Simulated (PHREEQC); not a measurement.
Part of a PHREEQC output (ion-association model, phreeqc.dat) (species under 1e-09 mol/kgw left out):

```
Initial solution 1.

-----------------------------Solution composition------------------------------

	Elements           Molality       Moles

	Cl                1.300e-03   1.300e-03
	F                 5.714e-01   5.714e-01
	N(-3)             6.700e-03   6.700e-03
	P                 1.500e-04   1.500e-04
	Si                9.300e-02   9.300e-02

----------------------------Description of solution----------------------------

                                       pH  =   0.846      Charge balance
                                       pe  =   4.000
    Specific Conductance (µS/cm,  10°C)  = 33344
                        Density (g/cm³)  =   1.00922
                               Volume (L)  =   1.00459
                        Activity of water  =   0.995
                 Ionic strength (mol/kgw)  =   2.804e-01
                       Mass of water (kg)  =   1.000e+00
                 Total alkalinity (eq/kg)  =  -5.661e-01
                       Temperature (°C)  =  10.00
                  Electrical balance (eq)  =   5.274e-16
 Percent error, 100*(Cat-|An|)/(Cat+|An|)  =   0.00
                               Iterations  =  11
                                  Total H  = 1.112338e+02
                                  Total O  = 5.550690e+01

----------------------------Distribution of species----------------------------

                                               Log       Log       Log    mole V
   Species          Molality    Activity  Molality  Activity     Gamma  cm³/mol

   H+              1.807e-01   1.425e-01    -0.743    -0.846    -0.103      0.00
   H2O             5.551e+01   9.950e-01     1.744    -0.002     0.000     18.02
Cl            1.300e-03
   Cl-             1.300e-03   9.050e-04    -2.886    -3.043    -0.157     17.79
F             5.714e-01
   SiF6-2          9.298e-02   2.526e-02    -1.032    -1.597    -0.566     42.81
   HF              1.338e-02   1.428e-02    -1.873    -1.845     0.028     11.64
   F-              1.267e-04   8.676e-05    -3.897    -4.062    -0.164     -1.27
   HF2-            5.549e-06   4.109e-06    -5.256    -5.386    -0.130     21.50
N(-3)         6.700e-03
   NH4+            6.700e-03   4.385e-03    -2.174    -2.358    -0.184     17.64
P             1.500e-04
   H3PO4           1.384e-04   1.476e-04    -3.859    -3.831     0.028     46.38
   H2PO4-          1.163e-05   8.494e-06    -4.934    -5.071    -0.136     34.18
Si            9.300e-02
   SiF6-2          9.298e-02   2.526e-02    -1.032    -1.597    -0.566     42.81
   H4SiO4          2.039e-05   2.175e-05    -4.691    -4.663     0.028     53.67

------------------------------Saturation indices-------------------------------

  Phase               SI** log IAP   log K(283 K,   1 atm)

  Chalcedony       -0.92     -4.66   -3.73  SiO2
  H2(g)            -9.72    -12.77   -3.05  H2
  H2O(g)           -1.91     -0.00    1.91  H2O
  NH3(g)          -13.37    -11.24    2.13  NH3
  O2(g)           -69.17    -71.93   -2.77  O2
  Quartz           -0.45     -4.66   -4.21  SiO2
  SiO2(a)          -1.82     -4.66   -2.84  SiO2

**For a gas, SI = log10(fugacity). Fugacity = pressure * phi / 1 atm.
  For ideal gases, phi = 1.
```

Q: What share of the P does its main species hold, and what mean charge does dissolved P carry?

A: H3PO4 holds 92 % of the P; over all its species the charge per P is -0.08.

No solid was allowed to form. Species that the database lacks are ignored. Away from 25 °C the constants follow the database's enthalpies or fits; those with neither stay at their 25 °C values. SiF6-2 is the database's only silicon fluoride. Rows of some solids may be left out of the saturation table. The pe isn't typed and stays at its default of 4, so the indices of metals, sulfur and redox gases mean little. The printed conductance leaves out ions that have no diffusion coefficient in the database. Solids whose constants lack an enthalpy keep their 25 °C log K in the table.
